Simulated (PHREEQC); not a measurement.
PHREEQC input (ion-association model, wateq4f.dat):

```
SOLUTION 1
  temp 25
  units mol/kgw
  pH 7 charge
  C(4) 0.0056
END
```

Output:

```
Initial solution 1.

-----------------------------Solution composition------------------------------

	Elements           Molality       Moles

	C(4)              5.600e-03   5.600e-03

----------------------------Description of solution----------------------------

                                       pH  =   4.304      Charge balance
                                       pe  =   4.000
                        Activity of water  =   1.000
                 Ionic strength (mol/kgw)  =   5.009e-05
                       Mass of water (kg)  =   1.000e+00
                 Total alkalinity (eq/kg)  =   1.250e-16
                       Total CO2 (mol/kg)  =   5.600e-03
                       Temperature (°C)  =  25.00
                  Electrical balance (eq)  =  -1.250e-16
 Percent error, 100*(Cat-|An|)/(Cat+|An|)  =  -0.00
                               Iterations  =   8
                                  Total H  = 1.110125e+02
                                  Total O  = 5.551747e+01

----------------------------Distribution of species----------------------------

                                               Log       Log       Log    mole V
   Species          Molality    Activity  Molality  Activity     Gamma  cm³/mol

   H+              5.009e-05   4.968e-05    -4.300    -4.304    -0.004      0.00
   OH-             2.031e-10   2.015e-10    -9.692    -9.696    -0.004     (0)
   H2O             5.551e+01   9.999e-01     1.744    -0.000     0.000     18.07
C(4)          5.600e-03
   CO2             5.550e-03   5.550e-03    -2.256    -2.256     0.000     (0)
   HCO3-           5.009e-05   4.968e-05    -4.300    -4.304    -0.004     (0)
   CO3-2           4.846e-11   4.689e-11   -10.315   -10.329    -0.014     (0)
H(0)          3.495e-20
   H2              1.747e-20   1.747e-20   -19.758   -19.758     0.000     (0)
O(0)          0.000e+00
   O2              0.000e+00   0.000e+00   -52.865   -52.865     0.000     (0)

------------------------------Saturation indices-------------------------------

  Phase               SI** log IAP   log K(298 K,   1 atm)

  CO2(g)           -0.79     -2.26   -1.47  CO2
  H2(g)           -16.61    -19.76   -3.15  H2
  H2O(g)           -1.51     -0.00    1.51  H2O
  O2(g)           -49.97    -52.86   -2.89  O2

**For a gas, SI = log10(fugacity). Fugacity = pressure * phi / 1 atm.
  For ideal gases, phi = 1.
```

Precipitation was switched off in this run. Rows of some solids may be left out of the saturation table. The pe isn't typed and stays at its default of 4, so the indices of metals, sulfur and redox gases mean little.
